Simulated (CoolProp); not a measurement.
A single-stage vapour-compression cycle with the fluid: evaporating at 314.15 K (dew point), condensing at 372.15 K (bubble point), superheat 8 K, subcooling 0 K, compressor efficiency 0.65, no pressure losses. The same conditions are run with several fluids, on thermodynamics alone (safety and materials aside).

Model: reference Helmholtz-energy equation of state of each fluid (n-butane: Bücker 2006; c-C4F8 (RC318): Platzer 1990; the fluoroketone C6F12O (FK-5-1-12): McLinden 2015; n-perfluorobutane: Gao 2022; n-pentane: Thol 2019; 1-butene: Lemmon 2005), in CoolProp. The equations of Platzer and Polt are older, rougher fits.

```json
[
 {"fluid": "n-butane", "cooling COP": "2.35", "pressure ratio": "3.85", "discharge temperature (K)": "381.4", "refrigerating effect (kJ/kg)": "199", "volumetric capacity (kJ/m³)": "1860"},
 {"fluid": "c-C4F8 (RC318)", "cooling COP": "1.35", "pressure ratio": "3.97", "discharge temperature (K)": "372.1", "refrigerating effect (kJ/kg)": "29.2", "volumetric capacity (kJ/m³)": "1270"},
 {"fluid": "the fluoroketone C6F12O (FK-5-1-12)", "cooling COP": "1.61", "pressure ratio": "5.75", "discharge temperature (K)": "372.1", "refrigerating effect (kJ/kg)": "30.8", "volumetric capacity (kJ/m³)": "290"},
 {"fluid": "n-perfluorobutane", "cooling COP": "0.850", "pressure ratio": "4.01", "discharge temperature (K)": "372.1", "refrigerating effect (kJ/kg)": "14.7", "volumetric capacity (kJ/m³)": "648"},
 {"fluid": "n-pentane", "cooling COP": "2.55", "pressure ratio": "4.85", "discharge temperature (K)": "376.0", "refrigerating effect (kJ/kg)": "220", "volumetric capacity (kJ/m³)": "742"},
 {"fluid": "1-butene", "cooling COP": "2.39", "pressure ratio": "3.73", "discharge temperature (K)": "387.9", "refrigerating effect (kJ/kg)": "204", "volumetric capacity (kJ/m³)": "2250"}
]
```

The compression ends wet for: c-C4F8 (RC318); the fluoroketone C6F12O (FK-5-1-12); n-perfluorobutane.
